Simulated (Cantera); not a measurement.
Stirred combustor or abatement burner

A perfectly stirred reactor is fed with 9.76 % C2H6, 18.9 % O2, 71.3 % N2, at 3750 Torr; it is adiabatic with a 400 K inlet, and is followed from long to short residence time, starting on the burning branch (τ in s: 0.47, 0.16, 0.055, 0.019, 0.0065, 0.0022, 0.00077, 0.00026, 9.1e-05, 3.1e-05).

Cantera simulation using GRI-Mech 3.0 (53 species, 325 reactions); the numbers are that mechanism's predictions, not measurements.

| τ (s) | T (K) | x C2H6 | x O2 | x HCO | x C2H2 | x H2O | x CH3 |
|---|---|---|---|---|---|---|---|
| 0.47 | 1845 | 1.81e-6 | 6.43e-5 | 2.88e-8 | 0.00262 | 0.128 | 5.61e-5 |
| 0.16 | 1857 | 4.76e-6 | 0.000165 | 3.24e-8 | 0.00481 | 0.133 | 9.91e-5 |
| 0.055 | 1867 | 1.18e-5 | 0.000403 | 4.10e-8 | 0.00733 | 0.139 | 0.000167 |
| 0.019 | 1872 | 2.86e-5 | 0.000939 | 6.31e-8 | 0.00970 | 0.144 | 0.000268 |
| 0.0065 | 1867 | 7.04e-5 | 0.00208 | 1.22e-7 | 0.0115 | 0.148 | 0.000408 |
| 0.0022 | 1842 | 0.000181 | 0.00441 | 2.85e-7 | 0.0126 | 0.149 | 0.000580 |
| 0.00077 | 1788 | 0.000502 | 0.00928 | 7.62e-7 | 0.0123 | 0.148 | 0.000751 |
| 0.00026 | 1562 | 0.00374 | 0.0333 | 3.88e-6 | 0.00478 | 0.126 | 0.000670 |
| 9.1e-5 | 400 | 0.0976 | 0.189 | <1e-12 | <1e-12 | <1e-12 | <1e-12 |
| 3.1e-5 | 400 | 0.0976 | 0.189 | <1e-12 | <1e-12 | <1e-12 | <1e-12 |
x: mole fraction; the columns are a selection and need not sum to one.
